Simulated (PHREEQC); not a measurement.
Consider water at 50 °C with 0.001 mol BaCl2, 0.00059 mol Na2SO4 and 4.2e-05 mol MgSO4 per kg of water. Closed to the air; pH follows from the charge balance.

Model: ion-association model, phreeqc.dat, run in PHREEQC.

```
quantity                before     after
--------------------  --------  --------
SO4-2 (mol/kgw)       0.000503  0.000466
BaSO4 (mol/kgw)       0.000122  0.000160
HSO4- (mol/kgw)        1.63e-8   1.47e-8
SI of Barite (BaSO4)     +3.03     +3.15
```

Task: Which change was made?
A. temperature from 50 to 55 °C
B. MgSO4 left out
C. BaCl2 from 0.001 to 0.0015 mol/kgw
D. Na2SO4 left out
E. MgSO4 from 4.2e-05 to 0.00021 mol/kgw

Result: C, BaCl2 from 0.001 to 0.0015 mol/kgw

Precipitation was switched off in this run. Some of these states are supersaturated (in Barite, for instance). Away from 25 °C the constants follow the database's enthalpies or fits; those with neither stay at their 25 °C values.
